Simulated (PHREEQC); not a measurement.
Solution (50 °C): 0.1 mol/kgw BaCl2, 0.0051 mol/kgw CO2 and 3.4e-05 mol/kgw MgSO4. Closed to the air; pH follows from the charge balance.

Computed with PHREEQC (ion-association model, wateq4f.dat).

```tsv
quantity	before	after
pH	4.17	4.17
HCO3- (mol/kgw)	5.77e-5	5.78e-5
MgSO4 (mol/kgw)	8.74e-9	2.18e-7
SI of Magnesite (MgCO3)	-7.00	-6.30
SI of Epsomite (MgSO4:7H2O)	-8.69	-7.29
```

Question: Name the change that produced these shifts.
A. BaCl2 replaced by LiCl at the same molality
B. MgSO4 from 3.4e-05 to 0.00017 mol/kgw
C. 0.0016 mol/kgw NH3 added
D. 0.068 mol/kgw HBr added

Answer: B, MgSO4 from 3.4e-05 to 0.00017 mol/kgw

Precipitation was switched off in this run. Some of these states are supersaturated (in Barite, for instance). Constants without temperature data keep their 25 °C values here.
